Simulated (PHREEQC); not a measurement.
# Brine

A solution holds 1.1 mol/kgw MgSO4, 0.079 mol/kgw Na2SO4 and 0.13 mol/kgw NaCl, at 25 °C. Closed to the air; pH follows from the charge balance.

Model: Pitzer model, pitzer.dat, run in PHREEQC.

**Question.** Give the saturation index SI = log(IAP/K) of Epsomite (MgSO4:7H2O), Halite (NaCl), before anything precipitates. Which could form?

**Answer.** Epsomite -0.68; Halite -3.41. All of them are undersaturated.
